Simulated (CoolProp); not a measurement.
A single-stage vapour-compression cycle with the fluid: evaporating at 252.15 K (dew point), condensing at 272.15 K (bubble point), superheat 0 K, subcooling 5 K, compressor efficiency 0.6, no pressure losses. The same conditions are run with several fluids, on thermodynamics alone (safety and materials aside).

Computed with CoolProp (reference Helmholtz-energy equation of state of each fluid (CF3OCH3 (HFE-143m): Akasaka 2012; R123: Younglove 1994; R134a: Tillner-Roth 1994; R1132(E): Akasaka 2024; CH2F2 (R32): Tillner-Roth 1997; fluoroethane (R161): Wu 2012)).

```csv
fluid,cooling COP,pressure ratio,discharge temperature (K),refrigerating effect (kJ/kg),volumetric capacity (kJ/m³)
CF3OCH3 (HFE-143m),7.23,2.19,285.6,192,1100
R123,7.33,2.75,290.2,175,146
R134a,7.23,2.22,288.8,194,1260
R1132(E),7.10,1.98,295.3,251,3360
CH2F2 (R32),7.06,2.02,308.7,320,3440
fluoroethane (R161),7.20,2.06,299.7,375,1870
```
